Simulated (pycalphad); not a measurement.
**Effect of Mn content in Si-Mn**

All values are pycalphad results on the COST 507 light-alloy database (1999) (1 atm), not direct measurements. The database dates from 1999; later assessments differ in places, in temperatures and in the compounds included. Phase fractions are per mole of atoms.

```csv
alloy,liquidus (°C),first solid,solidus (°C),phases at 577 °C
Si-27.15Mn (wt.%),1323,diamond (Si),1144,"diamond (Si) 0.56, MN11SI19 0.44"
Si-38.18Mn (wt.%),1258,diamond (Si),1144,"MN11SI19 0.65, diamond (Si) 0.35"
Si-47.93Mn (wt.%),(withheld),diamond (Si),1144,(withheld)
Si-77.67Mn (wt.%),1280,MN5SI3,1075,"MN5SI3 0.88, MN3SI 0.12"
Si-97.91Mn (wt.%),1219,bcc,1172,α-Mn 1.00
```

Q: Fill in the missing entries.

A: 
- Si-47.93Mn (wt.%), liquidus (°C): 1154
- Si-47.93Mn (wt.%), phases at 577 °C: MN11SI19 0.87, diamond (Si) 0.13

Database names, with the compositions (at.%) that they take in these runs: MN11SI19: Si 63 Mn 37; MN5SI3: Mn 62 Si 38; MN3SI: Mn 75 Si 25.
